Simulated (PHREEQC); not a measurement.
PHREEQC input (Pitzer model, pitzer.dat):

```
SOLUTION 1
  temp 46
  units mol/kgw
  pH 7 charge
  Li 0.0011
END
```

Output:

```
Initial solution 1.

-----------------------------Solution composition------------------------------

	Elements           Molality       Moles

	Li                1.100e-03   1.100e-03

----------------------------Description of solution----------------------------

                                       pH  =  10.392      Charge balance
                                       pe  =   4.000
    Specific Conductance (µS/cm,  46°C)  = 385
                        Density (g/cm³)  =   0.98982
                               Volume (L)  =   1.01031
                        Activity of water  =   1.000
                 Ionic strength (mol/kgw)  =   1.100e-03
                       Mass of water (kg)  =   1.000e+00
                 Total alkalinity (eq/kg)  =   1.100e-03
                       Temperature (°C)  =  46.00
                  Electrical balance (eq)  =   1.179e-12
 Percent error, 100*(Cat-|An|)/(Cat+|An|)  =   0.00
                               Iterations  =  12
                         Gamma iterations  =   2
                      Osmotic coefficient  =   0.98718
                         Density of water  =   0.98979
                                  Total H  = 1.110135e+02
                                  Total O  = 5.550732e+01

----------------------------Distribution of species----------------------------

                                                    MacInnes  MacInnes
                                MacInnes       Log       Log       Log    mole V
   Species          Molality    Activity  Molality  Activity     Gamma  cm³/mol

   OH-             1.100e-03   1.058e-03    -2.959    -2.976    -0.017     -3.77
   H+              4.222e-11   4.059e-11   -10.375   -10.392    -0.017      0.00
   H2O             5.551e+01   1.000e+00     1.744    -0.000     0.000     18.20
Li            1.100e-03
   Li+             1.100e-03   1.058e-03    -2.959    -2.975    -0.017     -1.91

------------------------------Saturation indices-------------------------------

  Phase               SI** log IAP   log K(319 K,   1 atm)

  H2O(g)           -1.00     -0.00    1.00  H2O

**For a gas, SI = log10(fugacity). Fugacity = pressure * phi / 1 atm.
  For ideal gases, phi = 1.
```

This is a speciation only: nothing precipitates in the calculation. Away from 25 °C the constants follow the database's enthalpies or fits; those with neither stay at their 25 °C values. Rows of some solids may be left out of the saturation table. The pe isn't typed and stays at its default of 4, so the indices of metals, sulfur and redox gases mean little. Solids whose constants lack an enthalpy keep their 25 °C log K in the table.
